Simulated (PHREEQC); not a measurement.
Predominance of As at 25 °C: total As 0.005 mol/kgw, F 0.009, in an inert sodium salt; pH is set by adding NaOH or an inert acid, and the ionic strength runs from 0.14 to 0.31 mol/kgw over the map. No CO2 enters from the air. The second axis is pe, inside the stability field of water, with full redox equilibrium. The run lets Arsenolite, As_native precipitate or redissolve, and no other solid.  Each point names the form that holds most of the As.

Model: ion-association model, wateq4f.dat, run in PHREEQC.

Q: At pe = 5, how does the predominant form change with pH (grid from 1 to 13, step 1)?

A: H3AsO3 (aq) at pH 1 to 3; H2AsO4- at pH 4 to 6; HAsO4-2 at pH 7 to 11; AsO4-3 at pH 12 to 13.

Q: At pe = -10, how does the predominant form change with pH (grid from 11 to 13, step 1)?

A: As_native (solid) at pH 11 to 12; AsO4-3 at pH 13.

Phases and species missing from the database can't appear, and slow reactions may keep a real system off this map.
